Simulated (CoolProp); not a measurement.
The fluid at 293.15 K and 0.0378 MPa expands adiabatically to 0.00492 MPa with isentropic efficiency 0.9. The same conditions are run with several fluids, on thermodynamics alone (safety and materials aside).

Values from CoolProp's reference Helmholtz-energy equation of state of each fluid (R365MFC: Lemmon 2016; R1234ze(E): Thol 2016; methane: Setzmann 1991; 1-butene: Lemmon 2005).

```json
[
 {"fluid": "R365MFC", "work (kJ/kg)": "28.1", "final temperature (K)": "262.2", "final density (kg/m³)": "0.336"},
 {"fluid": "R1234ze(E)", "work (kJ/kg)": "…", "final temperature (K)": "…", "final density (kg/m³)": "0.271"},
 {"fluid": "methane", "work (kJ/kg)": "…", "final temperature (K)": "189.9", "final density (kg/m³)": "0.0500"},
 {"fluid": "1-butene", "work (kJ/kg)": "71.3", "final temperature (K)": "241.3", "final density (kg/m³)": "0.138"}
]
```

Task: Some entries are withheld; supply them.

Result: 
- R1234ze(E), work (kJ/kg): 35.7
- R1234ze(E), final temperature (K): 249.5
- methane, work (kJ/kg): 220
